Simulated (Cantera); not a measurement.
Input: 1 mol CCl4, 0.42 mol H2, equilibrated at 1.00 bar.

Cantera equilibrium calculation (NASA polynomials, part measured and part estimated; ideal gas, pure solids and liquids). Candidate condensed phases: C, C6H6, C7H8, C8H18; 91 gas species. The numbers say what is thermodynamically allowed, not how fast it happens. All values below are at 1400 °C.

Base state: Cl2 0.551, HCl 0.326, Cl 0.123, CCl4 3.06e-5, C2Cl2 2.97e-5, CCl3 1.11e-5 (mole fractions); condensed: C(graphite).

### Question
What changes in the equilibrium state with this change: CCl4 replaced by CHF3?

### Answer
```
species            before     after
----------------  -------  --------
HF                      0     0.864
CF4                     0     0.136
CF2                     0  0.000159
Cl2                 0.551         0
HCl                 0.326         0
Cl                  0.123         0
CF3                     0   4.59e-5
CCl4              3.06e-5         0
C2Cl2             2.97e-5         0
CHF3                    0   2.01e-5
F                       0   1.65e-5
C(graphite), mol    1.000     0.710
```
Gases not in the tables: C2F6 and larger saturated fluorocarbons.

### Question
What changes in the equilibrium state with this change: pressure from 1.00 bar to 1.33 mbar?

### Answer
```
species            before    after
----------------  -------  -------
Cl                  0.123    0.757
HCl                 0.326    0.216
Cl2                 0.551   0.0276
CCl4              3.06e-5    <1e-9
CCl3              1.11e-5  4.55e-9
C2Cl2             2.97e-5  1.49e-6
C(graphite), mol    1.000    1.000
```
